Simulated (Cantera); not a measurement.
Predominance diagram of Cu at 752 °C against the partial pressures of O₂ and H₂O (log10, bar). Standard-state values (1 bar) from the NASA 1993 polynomials, evaluated with Cantera. Candidates: Cu(s), CuO(s), Cu(OH)₂(s), Cu₂O(s). Only these pure phases compete in this equilibrium. 

```
log p(H₂O) \ log p(O₂)
        columns: -30, -27.7, -25.4, -23.1, -20.8, -18.5, -16.2, -13.8, -11.5, -9.2, -6.9, -4.6, -2.3, 0
      1  A A A A A B B B B C C C D D
   -0.5  A A A A B B B B B C C C D D
     -2  A A B B B B B B B C C C D D
   -3.5  A B B B B B B B B C C C D D
     -5  B B B B B B B B B C C C D D
   -6.5  B B B B B B B B B C C C D D
     -8  B B B B B B B B B C C C D D
   -9.5  B B B B B B B B B C C C D D
    -11  B B B B B B B B B C C C D D
  -12.5  B B B B B B B B B C C C D D
    -14  B B B B B B B B B C C C D D
  -15.5  B B B B B B B B B C C C D D
    -17  B B B B B B B B B C C C D D
  -18.5  B B B B B B B B B C C C D D
    -20  B B B B B B B B B C C C D D
```

A: out of reach (another gas would pass 10 bar, or a non-metal would condense); B: Cu(s); C: Cu₂O(s); D: CuO(s).
